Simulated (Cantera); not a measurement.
Source: NASA polynomial tables (part measured, part estimated), evaluated in Cantera. Values are per mole of reaction as written; species without (g) are pure solids or liquids, kept so even where they would boil at 1 bar.

Between 850 and 1025 K, where is each reaction favourable under standard conditions?
- 2 Al(g) + N2O(g) ⇌ Al2O(g) + 2 N(g)


- 2 Al(g) + N2O(g) ⇌ Al2O(g) + 2 N(g): ΔG° is 47 kJ at 850 K and 43 kJ at 1025 K; it stays positive (K < 1). ΔH° is 66 kJ and ΔS° 22 J/K at 1025 K.
